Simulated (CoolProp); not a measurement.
CF3OCH3 (HFE-143m) at several states: fugacity coefficient from the reference equation and from simpler models built on Tc = 377.9 K, pc = 3.645 MPa, ω = 0.289; each cubic takes its own stable root.

The numbers come from the reference Helmholtz-energy equation of state, Akasaka 2012 in CoolProp.

```tsv
T (K)	p (MPa)	phase	reference
372.7	0.0186	gas	0.9980
356.3	7.2	liquid	0.2817
293.9	5.07	liquid	0.1032
342.2	7.2	liquid	0.2242
283.1	0.18	gas	0.9481
```

Problem. How far does each simpler model (van der Waals, Redlich-Kwong, Soave-Redlich-Kwong, Peng-Robinson) lie from the reference over these 5 states: mean and median of the absolute difference, and the worst?

Solution. 
- van der Waals: mean 46.7 %, median 34.9 %, worst +145.4 % at 293.9 K and 5.07 MPa
- Redlich-Kwong: mean 16.9 %, median 15.2 %, worst +46.9 % at 293.9 K and 5.07 MPa
- Soave-Redlich-Kwong: mean 5.2 %, median 6.8 %, worst +9.1 % at 342.2 K and 7.2 MPa
- Peng-Robinson: mean 2.0 %, median 2.6 %, worst +3.3 % at 342.2 K and 7.2 MPa
